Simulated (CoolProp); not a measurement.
R1234ze(Z) at 298.15 K and 2.79 MPa is throttled through a valve to 1.69 MPa with no heat exchange. Each further row changes one setting.

Values from CoolProp's reference Helmholtz-energy equation of state, Akasaka 2019.

```csv
case,temperature change (K),final density (kg/m³)
as stated,+0.3,1230
outlet pressure 0.507 MPa,?,?
outlet pressure 2.2 MPa,?,1230
```

Problem. Some entries are withheld; supply them.

Solution. 
- outlet pressure 0.507 MPa, temperature change (K): +0.5
- outlet pressure 0.507 MPa, final density (kg/m³): 1220
- outlet pressure 2.2 MPa, temperature change (K): +0.1
